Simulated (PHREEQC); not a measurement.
Solution (33 °C): 0.0027 mol/kgw HBF4, 0.00015 mol/kgw NaH2PO4 and 0.0017 mol/kgw Na2CO3. Closed to the air; pH follows from the charge balance.

Model: ion-association model, wateq4f.dat, run in PHREEQC.

Precipitation was switched off in this run.

Problem. Order these B species by the share of B that they hold, largest first: H3BO3, BF3OH-, BF2(OH)2-, BF4-.

Solution. BF4- (45 %), H3BO3 (40 %), BF3OH- (8.1 %), BF2(OH)2- (6.2 %)

The pH is 3.21 and the ionic strength 0.00420 mol/kgw. H3PO4, which wateq4f.dat lacks, is added to it with the constant of phreeqc.dat. Real BF4- forms and hydrolyses slowly; the run takes it at equilibrium.
